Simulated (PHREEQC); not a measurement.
Predominance of Ag at 25 °C: total Ag 3e-07 mol/kgw, Cl 0.0009, in an inert sodium salt; pH is set by adding NaOH or an inert acid, and the ionic strength runs from 0.10 to 0.25 mol/kgw over the map. No CO2 enters from the air. The second axis is pe, inside the stability field of water, with full redox equilibrium. The run lets Cerargyrite, Ag2O, AgMetal precipitate or redissolve, and no other solid.  Each point names the form that holds most of the Ag.

Computed with PHREEQC (ion-association model, wateq4f.dat).

Which form predominates at each of these points? (1) pH 1, pe 14 (Eh 0.83 V); (2) pH 12, pe 2 (Eh 0.12 V); (3) pH 12, pe -8.5 (Eh -0.50 V); (4) pH 2, pe 8 (Eh 0.47 V).

(1) Ag+; (2) AgMetal (solid); (3) AgMetal (solid); (4) Ag+.

Phases and species missing from the database can't appear, and slow reactions may keep a real system off this map.  Bromine and chlorine redox is not in the database.
